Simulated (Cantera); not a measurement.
A perfectly stirred reactor is fed with C2H4 : O2 : N2 = 0.006 : 0.0089 : 1 (molar parts), equivalence ratio 2.0, at 7500 Torr; it is held at 1050 K, and followed from long to short residence time.

Model: GRI-Mech 3.0 (53 species, 325 reactions), integrated in Cantera. GRI-Mech 3.0 was tuned for natural gas; its chemistry of ethylene as a main component is partial and can be far from experiment.

Task: What does this change do: C2H4 0.006 to 0.016 parts?

Result: 
```
quantity                   before     after
-----------------------  --------  --------
x(C2H4) at τ = 8.70 s    0.000751   0.00611
x(O2) at τ = 8.70 s      0.000140   4.78e-5
x(CH2CO) at τ = 8.70 s    2.95e-5  0.000123
x(HCO) at τ = 8.70 s     1.42e-10  1.66e-10
x(H) at τ = 8.70 s        3.14e-8   1.40e-8
x(C2H4) at τ = 0.120 s    0.00160   0.00842
x(O2) at τ = 0.120 s      0.00108  0.000468
x(CH2CO) at τ = 0.120 s  0.000127  0.000469
x(HCO) at τ = 0.120 s     6.16e-9   8.61e-9
x(H) at τ = 0.120 s       2.28e-7   1.11e-7
```
GRI-Mech 3.0 stops at C3 and has no aromatics, soot or wall deposition, so with more carbon than oxygen in the feed, carbon stays in small species such as C2H2 where larger ones or solid carbon would form.

Task: What does this change do: temperature 1050 to 948 K?

Result: 
| quantity | before | after |
|---|---|---|
| x(C2H4) at τ = 8.70 s | 0.000751 | 0.00135 |
| x(O2) at τ = 8.70 s | 0.000140 | 0.000115 |
| x(CH2CO) at τ = 8.70 s | 2.95e-5 | 5.67e-5 |
| x(HCO) at τ = 8.70 s | 1.42e-10 | 2.33e-10 |
| x(H) at τ = 8.70 s | 3.14e-8 | 1.02e-8 |
| x(C2H4) at τ = 0.120 s | 0.00160 | 0.00204 |
| x(O2) at τ = 0.120 s | 0.00108 | 0.00114 |
| x(CH2CO) at τ = 0.120 s | 0.000127 | 0.000177 |
| x(HCO) at τ = 0.120 s | 6.16e-9 | 9.03e-9 |
| x(H) at τ = 0.120 s | 2.28e-7 | 8.96e-8 |
